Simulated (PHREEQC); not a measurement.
Part of a PHREEQC output (ion-association model, wateq4f.dat) (species under 1e-09 mol/kgw left out):

```
Initial solution 1.

-----------------------------Solution composition------------------------------

	Elements           Molality       Moles

	Cl                9.000e-03   9.000e-03
	Fe(3)             3.000e-03   3.000e-03
	Mg                2.300e-01   2.300e-01
	Na                4.200e-03   4.200e-03
	S(6)              2.431e-01   2.431e-01

----------------------------Description of solution----------------------------

                                       pH  =   2.287      Charge balance
                                       pe  =   4.000
                        Activity of water  =   0.994
                 Ionic strength (mol/kgw)  =   4.019e-01
                       Mass of water (kg)  =   1.000e+00
                 Total alkalinity (eq/kg)  =  -2.800e-02
                       Temperature (°C)  =  25.00
                  Electrical balance (eq)  =   0.000e+00
 Percent error, 100*(Cat-|An|)/(Cat+|An|)  =   0.00
                               Iterations  =  13
                                  Total H  = 1.110345e+02
                                  Total O  = 5.647865e+01

----------------------------Distribution of species----------------------------

                                               Log       Log       Log    mole V
   Species          Molality    Activity  Molality  Activity     Gamma  cm³/mol

   H+              6.693e-03   5.166e-03    -2.174    -2.287    -0.112      0.00
   H2O             5.551e+01   9.939e-01     1.744    -0.003     0.000     18.07
Cl            9.000e-03
   Cl-             8.995e-03   5.930e-03    -2.046    -2.227    -0.181     (0)
   FeCl+2          4.664e-06   1.084e-06    -5.331    -5.965    -0.634     (0)
   FeCl2+          3.931e-08   2.872e-08    -7.405    -7.542    -0.136     (0)
Fe(3)         3.000e-03
   FeSO4+          1.980e-03   1.375e-03    -2.703    -2.862    -0.158     (0)
   Fe(SO4)2-       8.527e-04   6.229e-04    -3.069    -3.206    -0.136     (0)
   FeHSO4+2        6.679e-05   1.902e-05    -4.175    -4.721    -0.546     (0)
   Fe+3            6.231e-05   6.055e-06    -4.205    -5.218    -1.012     (0)
   FeOH+2          3.235e-05   7.522e-06    -4.490    -5.124    -0.634     (0)
   FeCl+2          4.664e-06   1.084e-06    -5.331    -5.965    -0.634     (0)
   Fe(OH)2+        6.803e-07   4.792e-07    -6.167    -6.319    -0.152     (0)
   Fe2(OH)2+4      2.317e-07   1.523e-09    -6.635    -8.817    -2.182     (0)
   FeCl2+          3.931e-08   2.872e-08    -7.405    -7.542    -0.136     (0)
Mg            2.300e-01
   MgSO4           1.312e-01   1.440e-01    -0.882    -0.842     0.040     (0)
   Mg+2            9.876e-02   2.966e-02    -1.005    -1.528    -0.522     (0)
Na            4.200e-03
   Na+             3.800e-03   2.714e-03    -2.420    -2.566    -0.146     (0)
   NaSO4-          3.998e-04   2.816e-04    -3.398    -3.550    -0.152     (0)
S(6)          2.431e-01
   MgSO4           1.312e-01   1.440e-01    -0.882    -0.842     0.040     (0)
   SO4-2           9.243e-02   2.071e-02    -1.034    -1.684    -0.650     (0)
   HSO4-           1.527e-02   1.040e-02    -1.816    -1.983    -0.167     (0)
   FeSO4+          1.980e-03   1.375e-03    -2.703    -2.862    -0.158     (0)
   Fe(SO4)2-       8.527e-04   6.229e-04    -3.069    -3.206    -0.136     (0)
   NaSO4-          3.998e-04   2.816e-04    -3.398    -3.550    -0.152     (0)
   FeHSO4+2        6.679e-05   1.902e-05    -4.175    -4.721    -0.546     (0)

------------------------------Saturation indices-------------------------------

  Phase               SI** log IAP   log K(298 K,   1 atm)

  Brucite         -13.80      3.04   16.84  Mg(OH)2
  Epsomite         -1.09     -3.23   -2.14  MgSO4:7H2O
  Fe(OH)2.7Cl.3     3.32      0.28   -3.04  Fe(OH)2.7Cl0.3
  Fe(OH)3(a)       -3.26      1.63    4.89  Fe(OH)3
  Goethite          2.64      1.64   -1.00  FeOOH
  H2(g)           -12.57    -15.72   -3.15  H2
  H2O(g)           -1.51     -0.00    1.51  H2O
  Halite           -6.38     -4.79    1.58  NaCl
  Hematite          7.29      3.28   -4.01  Fe2O3
  Jarosite-Na      -2.60     -7.88   -5.28  NaFe3(SO4)2(OH)6
  JarositeH        -2.22     -7.61   -5.39  (H3O)Fe3(SO4)2(OH)6
  Maghemite        -3.11      3.28    6.39  Fe2O3
  Mirabilite       -5.73     -6.84   -1.11  Na2SO4:10H2O
  O2(g)           -58.05    -60.94   -2.89  O2
  Thenardite       -6.64     -6.82   -0.18  Na2SO4

**For a gas, SI = log10(fugacity). Fugacity = pressure * phi / 1 atm.
  For ideal gases, phi = 1.
```

Task: What share of the Fe does its main species hold, and what mean charge does dissolved Fe carry?

Result: FeSO4+ holds 66 % of the Fe; over all its species the charge per Fe is 0.51.

No solid was allowed to form. Examples of supersaturated solids here: Hematite (slow to form), Goethite (slow to form). Others may be too. Complexes and solids missing from the database can't appear. Rows of some solids may be left out of the saturation table. The pe isn't typed and stays at its default of 4, so the indices of metals, sulfur and redox gases mean little.
